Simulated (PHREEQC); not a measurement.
# Metal-bearing waste water: speciation

Solution (25 °C): 0.031 mol/kgw CuSO4 and 0.00031 mol/kgw Na2SO4. Closed to the air; pH follows from the charge balance.

Equilibrium calculation in PHREEQC: ion-association model, wateq4f.dat.

### Question
Give the saturation index SI = log(IAP/K) of Tenorite (CuO), Cu(OH)2 (Cu(OH)2), Antlerite (Cu3(OH)4SO4), Chalcanthite (CuSO4:5H2O), before anything precipitates. Which could form?

### Answer
Tenorite -0.30; Cu(OH)2 -1.32; Antlerite +2.13; Chalcanthite -1.57. Supersaturated: Antlerite. (pH 4.71.)
